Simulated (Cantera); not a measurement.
A perfectly stirred reactor is fed with 3.71 % C2H4, 20.2 % O2, 76.1 % N2, equivalence ratio 0.55, at 0.360 bar; it is adiabatic with a 623 K inlet, and is followed from long to short residence time, starting on the burning branch (τ in s: 0.2, 0.061, 0.018, 0.0055, 0.0017, 0.0005, 0.00015, 4.5e-05, 1.4e-05).

Cantera simulation using GRI-Mech 3.0 (53 species, 325 reactions); the numbers are that mechanism's predictions, not measurements. GRI-Mech 3.0 was tuned for natural gas; its chemistry of ethylene as a main component is partial and can be far from experiment.

One state of this run: T (K) = 1878; x C2H4 = 9.33e-6; x O2 = 0.0909; x H = 0.000927; x C2H6 = 3.07e-12; x CH3 = 1.04e-6. x: mole fraction; the columns are a selection and need not sum to one.

Problem. Which value of τ (s) does it belong to?
A. 0.0055
B. 0.00015
C. 0.061
D. 0.018

Solution. D, 0.018
